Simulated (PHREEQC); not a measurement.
Solution (49 °C): 0.06 mol SrCl2, 3.9e-05 mol Na2SO4 and 0.003 mol MgSO4 per kg of water. Closed to the air; pH follows from the charge balance.

Model: ion-association model, phreeqc.dat, run in PHREEQC.

Precipitation was switched off in this run.

Q: Order these S species by the share of S that they hold, largest first: SrSO4, SO4-2, MgSO4.

A: SrSO4 (54 %), SO4-2 (42 %), MgSO4 (4.6 %)

The ionic strength is 0.185 mol/kgw. The solution is supersaturated, for example in Celestite, so a real one may precipitate; this is no full list. Complexes and solids missing from the database can't appear. At this temperature some constants are extrapolated from 25 °C, and those without enthalpy data are left unchanged.
